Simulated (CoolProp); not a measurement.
A simple Rankine cycle with R1234ze(Z): condensing at 295.15 K, boiler at 1.94 MPa, turbine inlet 395.9 K, turbine efficiency 0.75, pump efficiency 0.7, no recuperator. Each further row changes one setting.

Model: reference Helmholtz-energy equation of state, Akasaka 2019, in CoolProp.

| case | thermal efficiency (%) | net work (kJ/kg) | heat in (kJ/kg) | turbine exit temperature (K) | volume ratio over the turbine |
|---|---|---|---|---|---|
| as stated | 14.0 | 37.3 | 266 | ___ | 14.1 |
| turbine inlet 415.9 K | ___ | 41.9 | ___ | 343.6 | 13.1 |
| condensing temperature 287.15 K | 15.1 | 41.8 | 276 | 312.1 | 18.7 |
| boiler pressure 1.36 MPa | 12.7 | 35.7 | 281 | 336.5 | 8.83 |
| turbine efficiency 0.65 | 12.0 | 32.0 | 266 | 324.2 | ___ |

**Question.** Fill in the missing entries.

**Answer.** 
- as stated, turbine exit temperature (K): 318.5
- turbine inlet 415.9 K, thermal efficiency (%): 14.3
- turbine inlet 415.9 K, heat in (kJ/kg): 294
- turbine efficiency 0.65, volume ratio over the turbine: 14.4
